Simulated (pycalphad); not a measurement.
Computed with pycalphad from the COST 507 light-alloy database (1999), at 1 atm. The database dates from 1999; later assessments differ in places, in temperatures and in the compounds included. Kinetics are ignored, which matters at the lower temperatures.

Molar enthalpy of Si-42Zr (at.%) in equilibrium (SER reference):

| T (°C) | H (kJ/mol) | phases |
|---|---|---|
| 2527 | 67.38 | LIQUID |
| 2327 | 60.69 | LIQUID |
| 2227 | 57.34 | LIQUID |
| 2127 | 28.27 | LIQUID + SIZR |
| 1927 | 0.33 | SIZR + LIQUID |
| 1727 | -11.07 | SIZR + LIQUID |
| 1627 | -27.52 | SIZR + SI2ZR |
| 1527 | -30.58 | SIZR + SI2ZR |
| 1327 | -36.55 | SIZR + SI2ZR |
| 1127 | -42.33 | SIZR + SI2ZR |
| 927 | -47.92 | SIZR + SI2ZR |
| 727 | -53.32 | SIZR + SI2ZR |
| 527 | -58.51 | SIZR + SI2ZR |
| 327 | -63.50 | SIZR + SI2ZR |

Cooling from 2227 °C to 1627 °C, across the freezing range, releases 84.9 kJ/mol, or 1550 J/g. The slope is 33 J/(mol K) in the liquid and 31 J/(mol K) just below the solidus, where it includes any heat of precipitation. Liquidus 2175 °C, solidus 1627 °C. Changes were sought between steps of 100 K, so a narrower field can be missed.

Database names, with the compositions (at.%) that they take in these runs: SIZR: Si 50 Zr 50; SI2ZR: Si 67 Zr 33.
